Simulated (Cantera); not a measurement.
What does this Cantera script print?

```python
import numpy as np
import cantera as ct

gas = ct.Solution("gri30.yaml")
gas.TPX = 575, 59000, {'C2H6': 1, 'O2': 2.5, 'N2': 12}
flame = ct.FreeFlame(gas, width=0.058)
flame.set_refine_criteria(ratio=3, slope=0.08, curve=0.16)
flame.transport_model = "mixture-averaged"
flame.solve(loglevel=0, auto=True)
z, T = flame.grid, flame.T
thick = (T[-1] - T[0]) / np.gradient(T, z).max()
show = ['C2H6', 'O2', 'N2O', 'C2H', 'HO2', 'HCO']
print(f"laminar burning velocity  {flame.velocity[0] * 100:.3f} cm/s")
print(f"burnt temperature         {T[-1]:.1f} K")
print(f"thermal thickness         {thick * 1e3:.4f} mm")
print(f"grid points               {len(z)}")
z0 = z[flame.heat_release_rate.argmax()]
print(f"{'z/mm':>9s}{'T/K':>9s}{'u/(m/s)':>9s}" + "".join(f"{s:>11s}" for s in show))
rows = []
for k in (-3, -2, -1.5, -1, -0.5, -0.25, 0, 0.25, 0.5, 1, 2, 4, 8):
    zz = z0 + k * thick
    rows.append([k * thick, np.interp(zz, z, T), np.interp(zz, z, flame.velocity),
                 *(np.interp(zz, z, flame.X[gas.species_index(s)]) for s in show)])
    print(f"{rows[-1][0] * 1e3:9.3f}{rows[-1][1]:9.1f}{rows[-1][2]:9.3f}" + "".join(f"{x:11.3e}" for x in rows[-1][3:]))
```

It prints:

```
laminar burning velocity  67.150 cm/s
burnt temperature         2004.9 K
thermal thickness         0.7648 mm
grid points               145
     z/mm      T/K  u/(m/s)       C2H6         O2        N2O        C2H        HO2        HCO
   -2.294    575.9    0.675  6.425e-02  1.605e-01  1.314e-12  8.923e-25  5.653e-07  2.903e-17
   -1.530    579.9    0.683  6.391e-02  1.594e-01  8.757e-12  1.084e-22  3.059e-06  8.605e-16
   -1.147    595.2    0.705  6.329e-02  1.573e-01  5.180e-11  2.717e-20  1.367e-05  6.878e-14
   -0.765    680.4    0.818  6.022e-02  1.486e-01  4.610e-10  4.390e-16  8.865e-05  1.526e-10
   -0.382   1054.4    1.308  3.978e-02  1.107e-01  3.904e-09  2.429e-10  2.983e-04  6.711e-07
   -0.191   1393.5    1.771  1.623e-02  7.334e-02  8.791e-09  3.979e-08  1.821e-04  1.398e-05
    0.000   1706.0    2.209  1.213e-03  3.441e-02  1.408e-08  1.420e-06  5.548e-05  3.722e-05
    0.191   1865.3    2.425  9.583e-06  1.198e-02  1.463e-08  2.889e-06  6.479e-06  1.661e-05
    0.382   1917.5    2.490  9.298e-08  3.852e-03  1.215e-08  1.283e-06  1.032e-06  3.985e-06
    0.765   1941.4    2.513  1.604e-10  6.070e-04  7.910e-09  1.285e-07  1.562e-07  3.137e-07
    1.530   1953.5    2.523  3.074e-14  2.309e-04  5.366e-09  2.346e-09  7.487e-08  9.591e-08
    3.059   1966.0    2.537  1.244e-17  1.567e-04  3.895e-09  1.471e-11  5.283e-08  7.792e-08
    6.119   1980.8    2.554  1.022e-20  8.798e-05  2.912e-09  1.300e-14  3.087e-08  5.889e-08
```

Computed with Cantera and GRI-Mech 3.0 (53 species, 325 reactions). Burning velocities carry a grid error of a few per cent, more on coarse grids.
